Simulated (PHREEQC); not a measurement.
PHREEQC input (ion-association model, wateq4f.dat):

```
SOLUTION 1
  temp 25
  units mol/kgw
  pH 7 charge
  Cl 0.02271
  Zn 0.011
  Na 0.00071
  S(6) 0.00253
  Fe(2) 0.00253
END
```

Output:

```
Initial solution 1.

-----------------------------Solution composition------------------------------

	Elements           Molality       Moles

	Cl                2.271e-02   2.271e-02
	Fe(2)             2.530e-03   2.530e-03
	Na                7.100e-04   7.100e-04
	S(6)              2.530e-03   2.530e-03
	Zn                1.100e-02   1.100e-02

----------------------------Description of solution----------------------------

                                       pH  =   5.544      Charge balance
                                       pe  =   4.000
                        Activity of water  =   0.999
                 Ionic strength (mol/kgw)  =   3.902e-02
                       Mass of water (kg)  =   1.000e+00
                 Total alkalinity (eq/kg)  =   9.102e-16
                       Temperature (°C)  =  25.00
                  Electrical balance (eq)  =   1.539e-14
 Percent error, 100*(Cat-|An|)/(Cat+|An|)  =   0.00
                               Iterations  =   6
                                  Total H  = 1.110124e+02
                                  Total O  = 5.551634e+01

----------------------------Distribution of species----------------------------

                                               Log       Log       Log    mole V
   Species          Molality    Activity  Molality  Activity     Gamma  cm³/mol

   H+              3.310e-06   2.859e-06    -5.480    -5.544    -0.064      0.00
   OH-             4.228e-09   3.499e-09    -8.374    -8.456    -0.082     (0)
   H2O             5.551e+01   9.994e-01     1.744    -0.000     0.000     18.07
Cl            2.271e-02
   Cl-             2.236e-02   1.853e-02    -1.651    -1.732    -0.082     (0)
   ZnCl+           3.019e-04   2.511e-04    -3.520    -3.600    -0.080     (0)
   FeCl+           3.654e-05   3.067e-05    -4.437    -4.513    -0.076     (0)
   ZnCl2           4.830e-06   4.874e-06    -5.316    -5.312     0.004     (0)
   ZnOHCl          1.070e-06   1.080e-06    -5.970    -5.967     0.004     (0)
   ZnCl3-          1.219e-07   1.014e-07    -6.914    -6.994    -0.080     (0)
   ZnCl4-2         1.897e-09   9.415e-10    -8.722    -9.026    -0.304     (0)
Fe(2)         2.530e-03
   Fe+2            2.338e-03   1.199e-03    -2.631    -2.921    -0.290     (0)
   FeSO4           1.556e-04   1.570e-04    -3.808    -3.804     0.004     (0)
   FeCl+           3.654e-05   3.067e-05    -4.437    -4.513    -0.076     (0)
   FeOH+           1.579e-07   1.325e-07    -6.802    -6.878    -0.076     (0)
   FeHSO4+         3.531e-09   2.950e-09    -8.452    -8.530    -0.078     (0)
   Fe(OH)2         3.908e-13   3.943e-13   -12.408   -12.404     0.004     (0)
   Fe(OH)3-        6.101e-18   5.121e-18   -17.215   -17.291    -0.076     (0)
H(0)          1.147e-22
   H2              5.734e-23   5.786e-23   -22.242   -22.238     0.004     (0)
Na            7.100e-04
   Na+             7.074e-04   5.924e-04    -3.150    -3.227    -0.077     (0)
   NaSO4-          2.596e-06   2.186e-06    -5.586    -5.660    -0.075     (0)
O(0)          0.000e+00
   O2              0.000e+00   0.000e+00   -47.909   -47.905     0.004     (0)
S(6)          2.530e-03
   SO4-2           1.489e-03   7.363e-04    -2.827    -3.133    -0.306     (0)
   ZnSO4           8.612e-04   8.690e-04    -3.065    -3.061     0.004     (0)
   FeSO4           1.556e-04   1.570e-04    -3.808    -3.804     0.004     (0)
   Zn(SO4)2-2      1.068e-05   5.201e-06    -4.971    -5.284    -0.313     (0)
   NaSO4-          2.596e-06   2.186e-06    -5.586    -5.660    -0.075     (0)
   HSO4-           2.449e-07   2.047e-07    -6.611    -6.689    -0.078     (0)
   FeHSO4+         3.531e-09   2.950e-09    -8.452    -8.530    -0.078     (0)
Zn            1.100e-02
   Zn+2            9.818e-03   5.035e-03    -2.008    -2.298    -0.290     (0)
   ZnSO4           8.612e-04   8.690e-04    -3.065    -3.061     0.004     (0)
   ZnCl+           3.019e-04   2.511e-04    -3.520    -3.600    -0.080     (0)
   Zn(SO4)2-2      1.068e-05   5.201e-06    -4.971    -5.284    -0.313     (0)
   ZnCl2           4.830e-06   4.874e-06    -5.316    -5.312     0.004     (0)
   ZnOH+           2.310e-06   1.930e-06    -5.636    -5.715    -0.078     (0)
   ZnOHCl          1.070e-06   1.080e-06    -5.970    -5.967     0.004     (0)
   ZnCl3-          1.219e-07   1.014e-07    -6.914    -6.994    -0.080     (0)
   Zn(OH)2         7.676e-09   7.745e-09    -8.115    -8.111     0.004     (0)
   ZnCl4-2         1.897e-09   9.415e-10    -8.722    -9.026    -0.304     (0)
   Zn(OH)3-        1.025e-14   8.562e-15   -13.989   -14.067    -0.078     (0)
   Zn(OH)4-2       9.744e-22   4.744e-22   -21.011   -21.324    -0.313     (0)

------------------------------Saturation indices-------------------------------

  Phase               SI** log IAP   log K(298 K,   1 atm)

  Bianchite        -3.67     -5.43   -1.76  ZnSO4:6H2O
  Goslarite        -3.47     -5.43   -1.96  ZnSO4:7H2O
  H2(g)           -19.09    -22.24   -3.15  H2
  H2O(g)           -1.51     -0.00    1.51  H2O
  Halite           -6.54     -4.96    1.58  NaCl
  Melanterite      -3.85     -6.06   -2.21  FeSO4:7H2O
  Mirabilite       -8.48     -9.59   -1.11  Na2SO4:10H2O
  O2(g)           -45.01    -47.91   -2.89  O2
  Thenardite       -9.41     -9.59   -0.18  Na2SO4
  Zincite(c)       -2.35      8.79   11.14  ZnO
  Zincosite        -8.44     -5.43    3.01  ZnSO4
  Zn(OH)2-a        -3.66      8.79   12.45  Zn(OH)2
  Zn(OH)2-b        -2.96      8.79   11.75  Zn(OH)2
  Zn(OH)2-c        -3.41      8.79   12.20  Zn(OH)2
  Zn(OH)2-e        -2.71      8.79   11.50  Zn(OH)2
  Zn(OH)2-g        -2.92      8.79   11.71  Zn(OH)2
  Zn2(OH)2SO4      -4.14      3.36    7.50  Zn2(OH)2SO4
  Zn2(OH)3Cl       -4.90     10.30   15.20  Zn2(OH)3Cl
  Zn3O(SO4)2      -21.09     -2.07   19.02  ZnO:2ZnSO4
  Zn4(OH)6SO4      -7.46     20.94   28.40  Zn4(OH)6SO4
  Zn5(OH)8Cl2      -9.11     29.39   38.50  Zn5(OH)8Cl2
  ZnCl2           -12.79     -5.76    7.03  ZnCl2
  ZnMetal         -36.06    -10.30   25.76  Zn
  ZnO(a)           -2.52      8.79   11.31  ZnO
  ZnSO4:H2O        -4.86     -5.43   -0.57  ZnSO4:H2O

**For a gas, SI = log10(fugacity). Fugacity = pressure * phi / 1 atm.
  For ideal gases, phi = 1.
```

Precipitation was switched off in this run. Rows of some solids may be left out of the saturation table. The pe isn't typed and stays at its default of 4, so the indices of metals, sulfur and redox gases mean little.
